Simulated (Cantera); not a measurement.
SiC + H2 (sublimation and decomposition of ceramics)

Input: 1 mol SiC, a varied amount of H2, held at 6.10 bar.

Method: chemical equilibrium by Gibbs-energy minimisation in Cantera with the NASA 1993 tables (ideal gas, pure condensed phases). Candidate condensed phases: C, C6H6, C7H8, C8H18, Si, SiC; 87 gas species. Mutual solubility and eutectic melting of coexisting phases are not modelled. The numbers say what is thermodynamically allowed, not how fast it happens.

Stable condensed phases:

```
T in K \ n(H2) in mol
          0.02 0.047  0.11  0.28  0.67   1.6   3.9   9.5
   2923      A     A     A     A     A     A     A     A
   2823      B     B     A     A     A     A     A     A
   2723      B     B     B     B     B     B     B     B
   2623      B     B     B     B     B     B     B     B
   2523      B     B     B     B     B     B     B     B
   2423      B     B     B     B     B     B     B     B
   2323      B     B     B     B     B     B     B     B
   2223      B     B     B     B     B     B     B     B
   2123      B     B     B     B     B     B     B     B
   2023      B     B     B     B     B     B     B     B
   1923      B     B     B     B     B     B     A     A
   1823      B     B     B     B     B     A     A     A
   1723      B     B     B     B     B     A     A     A
   1623      B     B     B     B     B     A     A     A
```

A: Si + SiC; B: SiC.
